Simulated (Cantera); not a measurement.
A perfectly stirred reactor is fed with 1.02 % C₂H₆, 7.61 % O₂, 91.4 % N₂, equivalence ratio 0.47, at 0.444 atm; it is adiabatic with a 800 K inlet, and is followed from long to short residence time, starting on the burning branch (τ in s: 0.18, 0.086, 0.041, 0.019, 0.009, 0.0042, 0.002, 0.00093, 0.00044, 0.00021, 9.6e-05, 4.5e-05, 2.1e-05).

Cantera simulation using GRI-Mech 3.0 (53 species, 325 reactions); the numbers are that mechanism's predictions, not measurements.

One state of this run: T (K) = 1211; x C₂H₆ = 2.14e-5; x O₂ = 0.0412; x H₂O = 0.0301; x NO₂ = 4.32e-10; x H = 4.99e-5. x: mole fraction; the columns are a selection and need not sum to one.

Question: Which value of τ (s) does it belong to?
A. 0.041
B. 4.5e-5
C. 0.00093
D. 0.00021

Answer: A, 0.041
